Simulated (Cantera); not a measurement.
A closed system holds: 1 mol acetone, 1.3 mol NH3, at 2848 K and 133 Pa.

Equilibrium computed with Cantera from the NASA thermochemical tables; the gas is ideal and each condensed phase is pure. Candidate condensed phases: C, C6H6, C7H8, C8H18, H2O; 136 gas species. The feed counts by its element totals alone. The numbers say what is thermodynamically allowed, not how fast it happens.

Base state: H 0.711, CO 0.0884, H2 0.0722, N2 0.0483, C3 0.0420, HCN 0.00894, C 0.00826, CN 0.00780 (mole fractions); condensed: gas only.

What changes in the equilibrium state with this change: NH3 from 1.3 to 0.01 mol?


| species | before | after |
|---|---|---|
| H | 0.711 | 0.718 |
| CO | 0.0884 | 0.145 |
| H2 | 0.0722 | 0.0736 |
| N2 | 0.0483 | 0.000174 |
| HCN | 0.00894 | 0.000543 |
| C3 | 0.0420 | 0.0423 |
| C2N2 | 2.33e-5 | 8.42e-8 |
| N | 2.99e-5 | 1.79e-6 |
| CN | 0.00780 | 0.000469 |
| CNC | 1.12e-5 | 6.74e-7 |
| C(graphite), mol | 0 | 0.891 |

What changes in the equilibrium state with this change: pressure from 133 Pa to 1000 Pa?


| species | before | after |
|---|---|---|
| H | 0.711 | 0.507 |
| H2 | 0.0722 | 0.275 |
| CO | 0.0884 | 0.112 |
| C3 | 0.0420 | 0.00564 |
| C2H2 (acetylene) | 0.00281 | 0.0107 |
| HCN | 0.00894 | 0.0194 |
| N2 | 0.0483 | 0.0596 |
| C | 0.00826 | 0.00110 |
| C2 | 0.00415 | 0.000556 |
| C4 | 8.96e-5 | 1.21e-5 |
| C(graphite), mol | 0 | 1.34 |
